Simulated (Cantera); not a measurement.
Reactions in the system H-N-O-Zr

Standard-state values (1 bar) from the NASA 1993 polynomials, evaluated with Cantera. Values are per mole of reaction as written; species without (g) are pure solids or liquids, kept so even where they would boil at 1 bar.

12 H(g) + 2 N2O(g) + Zr = 4 NH3(g) + ZrO2(g)

```csv
T (K),ΔH° (kJ),ΔS° (J/K),ΔG° (kJ),log10 K
300,-3249.4,-811.7,-3005.9,523.37
523,-3284.1,-898.6,-2814.1,281.06
548,-3287.7,-905.4,-2791.6,266.09
573,-3291.3,-911.7,-2768.9,252.41
598,-3294.8,-917.7,-2746.0,239.86
623,-3298.3,-923.4,-2723.0,228.30
648,-3301.7,-928.7,-2699.8,217.63
673,-3305.0,-933.8,-2676.6,207.74
698,-3308.3,-938.6,-2653.2,198.54
723,-3311.6,-943.2,-2629.6,189.98
748,-3314.8,-947.6,-2606.0,181.98
773,-3317.9,-951.7,-2582.2,174.49
```
